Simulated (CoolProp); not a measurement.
The fluid at 399.41 K and 0.561 MPa (gas) is heated at constant pressure to 409.7 K. The same conditions are run with several fluids, on thermodynamics alone (safety and materials aside).

Model: reference Helmholtz-energy equation of state of each fluid (CHF3 (R23): Penoncello 2003; C2F6 (R116): Lemmon 2006; dry air: Lemmon 2000; CH2F2 (R32): Tillner-Roth 1997; R1234ze(E): Thol 2016), in CoolProp. Blends and air are pseudo-pure fits.

Q: Rank CHF3 (R23), C2F6 (R116), dry air, CH2F2 (R32), R1234ze(E) by heat (kJ/kg), highest first.

A: R1234ze(E) (10.9), CH2F2 (R32) (10.6), dry air (10.5), C2F6 (R116) (9.52), CHF3 (R23) (9.17)

```tsv
fluid	final density (kg/m³)
CHF3 (R23)	11.7
C2F6 (R116)	23.1
dry air	4.76
CH2F2 (R32)	8.76
R1234ze(E)	19.6
```
